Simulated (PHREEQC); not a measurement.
PHREEQC input (ion-association model, wateq4f.dat):

```
SOLUTION 1
  temp 20
  units mol/kgw
  pH 7 charge
  N(5) 0.05623
  Pb 0.028
  K 0.00023
  S(6) 5.3e-05
  Na 0.000106
END
```

Output (species under 1e-10 mol/kgw left out):

```
Initial solution 1.

-----------------------------Solution composition------------------------------

	Elements           Molality       Moles

	K                 2.300e-04   2.300e-04
	N(5)              5.623e-02   5.623e-02
	Na                1.060e-04   1.060e-04
	Pb                2.800e-02   2.800e-02
	S(6)              5.300e-05   5.300e-05

----------------------------Description of solution----------------------------

                                       pH  =   4.703      Charge balance
                                       pe  =   4.000
                        Activity of water  =   0.999
                 Ionic strength (mol/kgw)  =   7.145e-02
                       Mass of water (kg)  =   1.000e+00
                 Total alkalinity (eq/kg)  =  -1.300e-12
                       Temperature (°C)  =  20.00
                  Electrical balance (eq)  =  -8.930e-12
 Percent error, 100*(Cat-|An|)/(Cat+|An|)  =  -0.00
                               Iterations  =   7
                                  Total H  = 1.110125e+02
                                  Total O  = 5.567514e+01

----------------------------Distribution of species----------------------------

                                               Log       Log       Log    mole V
   Species          Molality    Activity  Molality  Activity     Gamma  cm³/mol

   H+              2.360e-05   1.983e-05    -4.627    -4.703    -0.076      0.00
   OH-             4.339e-10   3.419e-10    -9.363    -9.466    -0.103     (0)
   H2O             5.551e+01   9.987e-01     1.744    -0.001     0.000     18.05
K             2.300e-04
   K+              2.300e-04   1.817e-04    -3.638    -3.741    -0.102     (0)
   KSO4-           1.044e-08   8.453e-09    -7.981    -8.073    -0.092     (0)
N(5)          5.623e-02
   NO3-            4.983e-02   3.895e-02    -1.302    -1.410    -0.107     (0)
   PbNO3+          6.397e-03   5.131e-03    -2.194    -2.290    -0.096     (0)
Na            1.060e-04
   Na+             1.060e-04   8.522e-05    -3.975    -4.069    -0.095     (0)
   NaSO4-          3.697e-09   2.992e-09    -8.432    -8.524    -0.092     (0)
Pb            2.800e-02
   Pb+2            2.153e-02   8.907e-03    -1.667    -2.050    -0.383     (0)
   PbNO3+          6.397e-03   5.131e-03    -2.194    -2.290    -0.096     (0)
   PbSO4           3.565e-05   3.624e-05    -4.448    -4.441     0.007     (0)
   Pb2OH+3         1.271e-05   1.744e-06    -4.896    -5.758    -0.863     (0)
   PbOH+           1.091e-05   8.747e-06    -4.962    -5.058    -0.096     (0)
   Pb(SO4)2-2      3.327e-09   1.376e-09    -8.478    -8.861    -0.383     (0)
   Pb(OH)2         1.686e-10   1.714e-10    -9.773    -9.766     0.007     (0)
S(6)          5.300e-05
   PbSO4           3.565e-05   3.624e-05    -4.448    -4.441     0.007     (0)
   SO4-2           1.731e-05   7.236e-06    -4.762    -5.141    -0.379     (0)
   HSO4-           1.567e-08   1.254e-08    -7.805    -7.902    -0.097     (0)
   KSO4-           1.044e-08   8.453e-09    -7.981    -8.073    -0.092     (0)
   NaSO4-          3.697e-09   2.992e-09    -8.432    -8.524    -0.092     (0)
   Pb(SO4)2-2      3.327e-09   1.376e-09    -8.478    -8.861    -0.383     (0)

------------------------------Saturation indices-------------------------------

  Phase               SI** log IAP   log K(293 K,   1 atm)

  Anglesite         0.63     -7.19   -7.82  PbSO4
  H2(g)           -17.41    -20.53   -3.13  H2
  H2O(g)           -1.64     -0.00    1.64  H2O
  Larnakite         0.36      0.16   -0.20  PbO:PbSO4
  Litharge         -5.57      7.35   12.92  PbO
  Massicot         -5.77      7.35   13.12  PbO
  Minium          -35.51     39.47   74.97  Pb3O4
  Mirabilite      -11.93    -13.29   -1.35  Na2SO4:10H2O
  O2(g)           -50.10    -52.96   -2.85  O2
  Pb(OH)2          -0.97      7.35    8.32  Pb(OH)2
  Pb2O(OH)2       -11.49     14.71   26.20  PbO:Pb(OH)2
  Pb2O3           -28.93     32.11   61.04  Pb2O3
  Pb3O2SO4         -3.14      7.52   10.66  PbSO4:2PbO
  Pb4(OH)6SO4      -6.23     14.87   21.10  Pb4(OH)6SO4
  Pb4O3SO4         -7.67     14.87   22.54  PbSO4:3PbO
  PbMetal         -14.32    -10.05    4.26  Pb
  PbO:0.3H2O       -5.63      7.35   12.98  PbO:0.33H2O
  Plattnerite     -25.42     24.76   50.18  PbO2
  Thenardite      -13.11    -13.28   -0.17  Na2SO4

**For a gas, SI = log10(fugacity). Fugacity = pressure * phi / 1 atm.
  For ideal gases, phi = 1.
```

No solid was allowed to form. Saturation is exceeded, for instance for Anglesite, Larnakite; the values hold only as long as no solid forms. Rows of some solids may be left out of the saturation table. The pe isn't typed and stays at its default of 4, so the indices of metals, sulfur and redox gases mean little.
